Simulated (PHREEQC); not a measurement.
PHREEQC input (ion-association model, phreeqc.dat):

```
SOLUTION 1
  temp 25
  units mol/kgw
  pH 7 charge
  S(6) 0.14
  Na 0.1412
  F 0.0012
  C(4) 1 CO2(g) -3.4
END
```

Output:

```
Initial solution 1.

-----------------------------Solution composition------------------------------

	Elements           Molality       Moles

	C(4)              1.282e-05   1.282e-05  Equilibrium with CO2(g)
	F                 1.200e-03   1.200e-03
	Na                1.412e-01   1.412e-01
	S(6)              1.400e-01   1.400e-01

----------------------------Description of solution----------------------------

                                       pH  =   1.342      Charge balance
                                       pe  =   4.000
    Specific Conductance (µS/cm,  25°C)  = 28819
                        Density (g/cm³)  =   1.00965
                               Volume (L)  =   1.00714
                        Activity of water  =   0.994
                 Ionic strength (mol/kgw)  =   2.394e-01
                       Mass of water (kg)  =   1.000e+00
                 Total alkalinity (eq/kg)  =  -1.400e-01
                       Total CO2 (mol/kg)  =   1.282e-05
                       Temperature (°C)  =  25.00
                  Electrical balance (eq)  =  -1.430e-12
 Percent error, 100*(Cat-|An|)/(Cat+|An|)  =  -0.00
                               Iterations  =  15
                                  Total H  = 1.111524e+02
                                  Total O  = 5.606624e+01

----------------------------Distribution of species----------------------------

                                               Log       Log       Log    mole V
   Species          Molality    Activity  Molality  Activity     Gamma  cm³/mol

   H+              5.756e-02   4.551e-02    -1.240    -1.342    -0.102      0.00
   OH-             3.195e-13   2.212e-13   -12.496   -12.655    -0.160     -3.42
   H2O             5.551e+01   9.944e-01     1.744    -0.002     0.000     18.07
C(4)          1.282e-05
   CO2             1.282e-05   1.355e-05    -4.892    -4.868     0.024     34.43
   HCO3-           1.791e-10   1.317e-10    -9.747    -9.881    -0.134     25.66
   NaHCO3          6.847e-12   7.235e-12   -11.165   -11.141     0.024      1.80
   (CO2)2          3.188e-12   3.368e-12   -11.497   -11.473     0.024     68.87
   CO3-2           4.644e-19   1.357e-19   -18.333   -18.868    -0.534     -3.43
   NaCO3-          3.337e-19   2.469e-19   -18.477   -18.608    -0.131      0.52
F             1.200e-03
   HF              1.173e-03   1.239e-03    -2.931    -2.907     0.024     12.50
   F-              2.622e-05   1.815e-05    -4.581    -4.741    -0.160     -0.88
   NaF             9.661e-07   1.021e-06    -6.015    -5.991     0.024      7.26
   HF2-            1.167e-07   8.631e-08    -6.933    -7.064    -0.131     22.49
H(0)          2.775e-14
   H2              1.387e-14   1.466e-14   -13.858   -13.834     0.024     28.61
Na            1.412e-01
   Na+             1.321e-01   9.772e-02    -0.879    -1.010    -0.131     -0.88
   NaSO4-          9.052e-03   6.655e-03    -2.043    -2.177    -0.134     17.96
   NaF             9.661e-07   1.021e-06    -6.015    -5.991     0.024      7.26
   NaHCO3          6.847e-12   7.235e-12   -11.165   -11.141     0.024      1.80
   NaCO3-          3.337e-19   2.469e-19   -18.477   -18.608    -0.131      0.52
   NaOH            2.045e-24   2.161e-24   -23.689   -23.665     0.024     (0)
O(0)          0.000e+00
   O2              0.000e+00   0.000e+00   -64.741   -64.717     0.024     30.40
S(6)          1.400e-01
   HSO4-           8.127e-02   6.012e-02    -1.090    -1.221    -0.131     40.69
   SO4-2           4.968e-02   1.359e-02    -1.304    -1.867    -0.563     16.24
   NaSO4-          9.052e-03   6.655e-03    -2.043    -2.177    -0.134     17.96

------------------------------Saturation indices-------------------------------

  Phase               SI** log IAP   log K(298 K,   1 atm)

  CO2(g)           -3.40     -4.87   -1.47  CO2	 Pressure   0.0 atm, phi 1.000
  H2(g)           -10.73    -13.83   -3.10  H2
  H2O(g)           -1.51     -0.00    1.50  H2O
  O2(g)           -61.82    -64.72   -2.89  O2

**For a gas, SI = log10(fugacity). Fugacity = pressure * phi / 1 atm.
  For ideal gases, phi = 1.
```

This is a speciation only: nothing precipitates in the calculation. Rows of some solids may be left out of the saturation table. The pe isn't typed and stays at its default of 4, so the indices of metals, sulfur and redox gases mean little.
